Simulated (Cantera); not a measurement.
Cantera with NASA thermochemical tables; ideal gases at 1 bar, condensed phases pure. Values are per mole of reaction as written; species without (g) are pure solids or liquids, kept so even where they would boil at 1 bar. VO: taken at fixed stoichiometry.

2 VO + 2 NO2(g) = V2O4 + 2 NO(g)

| T (K) | ΔH° (kJ) | ΔS° (J/K) | ΔG° (kJ) | log10 K | condensed phases |
|---|---|---|---|---|---|
| 300 | ___ | ___ | ___ | ___ | VO(s), V2O4(s) |
| 2075 | ___ | ___ | ___ | ___ | VO(l), V2O4(l) |
| 2100 | -427.9 | 15.6 | -460.6 | 11.46 | VO(l), V2O4(l) |
| 2125 | ___ | ___ | ___ | ___ | VO(l), V2O4(l) |
| 2150 | -425.7 | 16.6 | -461.4 | 11.21 | VO(l), V2O4(l) |
| 2175 | -424.6 | 17.1 | -461.8 | 11.09 | VO(l), V2O4(l) |
| 2200 | -423.5 | 17.6 | -462.2 | 10.97 | VO(l), V2O4(l) |
| 2225 | -422.4 | 18.1 | -462.7 | 10.86 | VO(l), V2O4(l) |

**Question.** Complete the blanks.

**Answer.** 
- 300, ΔH° (kJ): -449.5
- 300, ΔS° (J/K): -33.4
- 300, ΔG° (kJ): -439.4
- 300, log10 K: 76.51
- 2075, ΔH° (kJ): -429.0
- 2075, ΔS° (J/K): 15.0
- 2075, ΔG° (kJ): -460.2
- 2075, log10 K: 11.58
- 2125, ΔH° (kJ): -426.8
- 2125, ΔS° (J/K): 16.1
- 2125, ΔG° (kJ): -461.0
- 2125, log10 K: 11.33
